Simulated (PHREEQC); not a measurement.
Make-up at 25 °C: 0.0015 mol SrCl2, 0.052 mol Na2SO4 and 5.9e-05 mol H4SiO4 per kg of water. Closed to the air; pH follows from the charge balance.

Equilibrium calculation in PHREEQC: ion-association model, wateq4f.dat.

Each row changes one thing in this solution. This is a speciation only: nothing precipitates in the calculation.

| case | pH | ionic strength (mol/kgw) | Na+ (mol/kgw) | SO4-2 (mol/kgw) | NaSO4- (mol/kgw) | Sr+2 (mol/kgw) | SI of Quartz (SiO2) | SI of Celestite (SrSO4) |
|---|---|---|---|---|---|---|---|---|
| as made | 7.04 | 0.143 | 0.0970 | 0.0442 | 0.00704 | 0.000759 | -0.23 | +1.23 |
| temperature from 25 to 60 °C | 6.76 | 0.142 | 0.0962 | 0.0434 | 0.00781 | 0.000676 | -0.69 | +1.27 |
| SrCl2 from 0.0015 to 0.00165 mol/kgw | 7.04 | 0.144 | 0.0970 | 0.0442 | 0.00703 | 0.000836 | -0.23 | +1.27 |
| Na2SO4 from 0.052 to 0.0104 mol/kgw | 6.94 | 0.0327 | 0.0203 | 0.00941 | 0.000493 | 0.00100 | -0.25 | +1.04 |
| diluted 100-fold with water | 7.01 | 0.00160 | 0.00104 | 0.000517 | 2.25e-6 | 1.40e-5 | -2.25 | -1.66 |
| SrCl2 from 0.0015 to 0.00225 mol/kgw | 7.04 | 0.144 | 0.0970 | 0.0439 | 0.00698 | 0.00114 | -0.23 | +1.40 |

Species that the database lacks are ignored. Some of these states are supersaturated (in Celestite, for instance). At this temperature some constants are extrapolated from 25 °C, and those without enthalpy data are left unchanged.
